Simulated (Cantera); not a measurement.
Input (Python, Cantera) and output of one run.

```python
import numpy as np
import cantera as ct

gas_names = """
    C CCL CCL2 CCL3 CCL4 CH CHCL CHCL3 CH2 CH2CL2 CH3 CH3CL CH4 C2 C2CL2 C2CL4 C2CL6 C2H C2HCL
    C2H2,acetylene C2H2,vinylidene C2H3,vinyl C2H4 C2H5 C2H6 C3 C3H3,propargyl C3H4,allene C3H4,propyne
    C3H4,cyclo- C3H5,allyl C3H6,propylene C3H6,cyclo- C3H7,n-propyl C3H7,i-propyl C3H8 C4 C4H2
    C4H4,1,3-cyclo- C4H6,butadiene C4H6,2-butyne C4H6,cyclo- C4H8,1-butene C4H8,cis2-buten
    C4H8,tr2-butene C4H8,isobutene C4H8,cyclo- C4H9,n-butyl C4H9,i-butyl C4H9,s-butyl C4H9,t-butyl
    C4H10,isobutane C4H10,n-butane C5 C5H6,1,3cyclo- C5H8,cyclo- C5H10,1-pentene C5H10,cyclo-
    C5H11,pentyl C5H11,t-pentyl C5H12,n-pentane C5H12,i-pentane CH3C(CH3)2CH3 C6H2 C6H5,phenyl C6H6
    C6H10,cyclo- C6H12,1-hexene C6H12,cyclo- C6H13,n-hexyl C7H7,benzyl C7H8 C7H14,1-heptene
    C7H15,n-heptyl C7H16,n-heptane C8H8,styrene C8H10,ethylbenz C8H16,1-octene C8H17,n-octyl
    C8H18,isooctane C8H18,n-octane C9H19,n-nonyl C10H8,naphthale C10H21,n-decyl C12H9,o-bipheny
    C12H10,bipheny CL CL2 H HCL H2 Si SiC SiC2 SiC4H12 SiCL SiCL2 SiCL3 SiCL4 SiH SiHCL3 SiH2 SiH2CL2
    SiH3 SiH3CL SiH4 Si2 Si2C Si3
""".split()
cond_names = """
    C(gr) C6H6(L) C7H8(L) C8H18(L),n-octa Si(cr) Si(L) SiC(b)
""".split()


def load(file, names, dense=False):
    # The tables refer to 1 bar. Condensed volumes are neglected.
    table = {s.name: s for s in ct.Species.list_from_file(file)}
    out = []
    for n in names:
        d = dict(table[n].input_data)
        d["thermo"] = dict(d["thermo"], **{"reference-pressure": 1e5})
        if dense:
            d["equation-of-state"] = {"model": "constant-volume", "density": "1e6 g/cm^3"}
        out.append(ct.Species.from_dict(d))
    return out


gas = ct.Solution(thermo="ideal-gas", species=load("nasa_gas.yaml", gas_names))
cond = {s.name: ct.Solution(thermo="fixed-stoichiometry", species=[s], name=s.name)
        for s in load("nasa_condensed.yaml", cond_names, dense=True)}
atoms = {
    'CH3SiH3': {'C': 1, 'H': 6, 'Si': 1},
    'HCl': {'H': 1, 'CL': 1},
    'H2': {'H': 2},
}
top_T = {'C(gr)': 4500, 'SiC(b)': 3050}  # K; cautious upper limits of use, not melting points


def equilibrate(T, P, feed):
    n = {}
    for name, mol in feed.items():
        for a, k in atoms[name].items():
            n[a] = n.get(a, 0.0) + k * mol
    gas.TPX = T, P, n
    mass = sum(n.values()) * gas.mean_molecular_weight
    gas.equilibrate("TP")
    valid = [c for c in cond.values() if c.min_temp <= T <= top_T.get(c.name, c.max_temp)]
    mix = ct.Mixture([(gas, mass / gas.mean_molecular_weight)] + [(c, 0.0) for c in valid])
    mix.T, mix.P = T, P
    mix.equilibrate("TP", solver="vcs", rtol=1e-11, max_steps=5000)
    return mix


results = []
feed = {'CH3SiH3': 1, 'HCl': 0.057, 'H2': 110}  # mol
T = 2473  # K
P = 13332.2  # Pa
mix = equilibrate(T, P, feed)
results.append((T, P, feed, dict(zip(mix.species_names, mix.species_moles))))
print(gas.report(threshold=0.0001))
for i in range(1, mix.n_phases):
    print(f"{mix.phase(i).name:16s} {mix.phase_moles(i):12.5e} mol")
```

Result:

```
       temperature   2473 K
          pressure   13332 Pa
           density   0.0014912 kg/m^3
  mean mol. weight   2.2998 kg/kmol
   phase of matter   gas

                          1 kg             1 kmol
                     ---------------   ---------------
          enthalpy        3.7205e+07        8.5564e+07  J
   internal energy        2.8265e+07        6.5002e+07  J
           entropy             92982        2.1384e+05  J/K
    Gibbs function       -1.9274e+08       -4.4325e+08  J
 heat capacity c_p             15178             34906  J/K
 heat capacity c_v             11563             26592  J/K

                      mass frac. Y      mole frac. X     chem. pot. / RT
                     ---------------   ---------------   ---------------
    C2H2,acetylene          0.038672         0.0034156           -29.706
                 H          0.025802          0.058867           -11.133
               HCL         0.0072881        0.00045973           -41.223
                H2           0.81453           0.92918           -22.266
                Si          0.075068          0.006147              -8.6
              SiC2          0.012731        0.00056188            -16.04
               SiH         0.0075381        0.00059588           -19.733
              SiH2          0.002387        0.00018237           -30.866
              Si2C          0.014139        0.00047691            -20.92
     [ +100 minor]         0.0018438        0.00011202

C(gr)             0.00000e+00 mol
Si(L)             0.00000e+00 mol
SiC(b)            0.00000e+00 mol
```

Cantera equilibrium calculation (NASA polynomials, part measured and part estimated; ideal gas, pure solids and liquids). The feed counts by its element totals alone. Gases not in the tables: Si2H6 and higher silanes.
